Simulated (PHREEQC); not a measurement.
Part of a PHREEQC output (ion-association model, phreeqc.dat) (species under 1e-09 mol/kgw left out):

```
Initial solution 1.

-----------------------------Solution composition------------------------------

	Elements           Molality       Moles

	C(4)              6.710e-04   6.710e-04  Equilibrium with CO2(g)
	Na                1.100e-02   1.100e-02
	S(-2)             1.100e-02   1.100e-02

----------------------------Description of solution----------------------------

                                       pH  =   8.021      Charge balance
                                       pe  =   4.000
    Specific Conductance (µS/cm,  30°C)  = 1295
                        Density (g/cm³)  =   0.99606
                               Volume (L)  =   1.00462
                        Activity of water  =   1.000
                 Ionic strength (mol/kgw)  =   1.100e-02
                       Mass of water (kg)  =   1.000e+00
                 Total alkalinity (eq/kg)  =   1.100e-02
                       Total CO2 (mol/kg)  =   6.710e-04
                       Temperature (°C)  =  30.00
                  Electrical balance (eq)  =  -1.806e-11
 Percent error, 100*(Cat-|An|)/(Cat+|An|)  =  -0.00
                               Iterations  =  13
                                  Total H  = 1.110248e+02
                                  Total O  = 5.550822e+01

----------------------------Distribution of species----------------------------

                                               Log       Log       Log    mole V
   Species          Molality    Activity  Molality  Activity     Gamma  cm³/mol

   OH-             1.719e-06   1.539e-06    -5.765    -5.813    -0.048     -3.87
   H+              1.048e-08   9.537e-09    -7.979    -8.021    -0.041      0.00
   H2O             5.551e+01   9.996e-01     1.744    -0.000     0.000     18.09
C(4)          6.710e-04
   HCO3-           6.504e-04   5.857e-04    -3.187    -3.232    -0.045     25.10
   CO2             1.187e-05   1.190e-05    -4.926    -4.925     0.001     34.68
   CO3-2           4.812e-06   3.165e-06    -5.318    -5.500    -0.182     -4.70
   NaHCO3          3.157e-06   3.165e-06    -5.501    -5.500     0.001      1.80
   NaCO3-          8.319e-07   7.463e-07    -6.080    -6.127    -0.047     -0.52
Na            1.100e-02
   Na+             1.100e-02   9.882e-03    -1.959    -2.005    -0.046     -1.13
   NaHCO3          3.157e-06   3.165e-06    -5.501    -5.500     0.001      1.80
   NaCO3-          8.319e-07   7.463e-07    -6.080    -6.127    -0.047     -0.52
S(-2)         1.100e-02
   HS-             1.033e-02   9.249e-03    -1.986    -2.034    -0.048     20.87
   H2S             6.668e-04   6.684e-04    -3.176    -3.175     0.001     37.18
   S-2             2.506e-07   1.640e-07    -6.601    -6.785    -0.184     (0)

------------------------------Saturation indices-------------------------------

  Phase               SI** log IAP   log K(303 K,   1 atm)

  CO2(g)           -3.40     -4.92   -1.52  CO2	 Pressure   0.0 atm, phi 1.000
  H2(g)           -24.10    -27.21   -3.11  H2
  H2O(g)           -1.38     -0.00    1.38  H2O
  H2S(g)           -2.07    -10.05   -7.98  H2S
  O2(g)           -33.44    -36.37   -2.93  O2
  Sulfur           16.10     20.87    4.77  S

**For a gas, SI = log10(fugacity). Fugacity = pressure * phi / 1 atm.
  For ideal gases, phi = 1.
```

Question: What share of the S does its main species hold, and what mean charge does dissolved S carry?

Answer: HS- holds 94 % of the S; over all its species the charge per S is -0.94.

This is a speciation only: nothing precipitates in the calculation. Rows of some solids may be left out of the saturation table. The pe isn't typed and stays at its default of 4, so the indices of metals, sulfur and redox gases mean little.
